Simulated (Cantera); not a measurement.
## Thermodynamics of sublimation and decomposition of ceramics, feed TiN + C + H2

Feed: 1 mol TiN, 0.055 mol C, 0.93 mol H2, equilibrated at 133 Pa.

These are equilibrium values from Cantera (NASA tables, ideal gas, pure condensed phases), not measurements of a reactor. Candidate condensed phases: C, C6H6, C7H8, C8H18, Ti, TiC, TiN; 93 gas species. Mutual solubility and eutectic melting of coexisting phases are not modelled. TiN, TiC: taken at fixed stoichiometry. Condensed phases not in the tables: solid solutions among these carbides, nitrides and lower oxides. Equilibrium is a limit: real reactors are often held back by kinetics, nucleation or transport.

```tsv
T (K)	log p H2	log p H	log p Ti	log p N2	n TiC(s)	n TiN(s)
1673	-2.89	-5.39	-10.72	-4.42	0.0550	0.945
1873	-2.90	-4.64	-8.08	-4.42	0.0550	0.945
2073	-2.92	-4.04	-5.96	-4.43	0.0550	0.944
2273	-3.01	-3.58	-4.31	-4.25	0.0550	0.904
2473	-3.57	-3.44	-3.34	-3.62	0.0549	0
2673	-3.91	-3.24	-3.38	-3.66	0.0531	0
2873	-4.38	-3.17	-3.39	-3.70	0.0161	0
3073	-4.88	-3.15	-3.40	-3.71	0	0
```
log p: log10 of the partial pressure in bar; n: condensed amount in mol.

From 1673 K to 2273 K the condensed part is TiC(s) + TiN(s). From 2473 K to 2873 K the condensed part is TiC(s). At 3073 K nothing is condensed. The main Ti-bearing gas is Ti throughout.
